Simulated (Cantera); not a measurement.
Charge: 1 mol toluene, 22 mol H2, at 3150 Torr.

These are equilibrium values from Cantera (NASA tables, ideal gas, pure condensed phases), not measurements of a reactor. Candidate condensed phases: C, C6H6, C7H8, C8H18; 76 gas species. The numbers say what is thermodynamically allowed, not how fast it happens. All values below are at 1125 K.

Base state: H2 0.902, CH4 0.0985 (mole fractions); condensed: C(graphite).

Q: What changes in the equilibrium state with this change: toluene replaced by acetone?

A: 
| species | before | after |
|---|---|---|
| H2 | 0.902 | 0.867 |
| CH4 | 0.0985 | 0.0911 |
| CO | 0 | 0.0338 |
| H2O | 0 | 0.00791 |
| CO2 | 0 | 0.000281 |
| C(graphite), mol | 4.67 | 0.0395 |
The feed counts by its element totals alone. Further candidate phases: H2O.
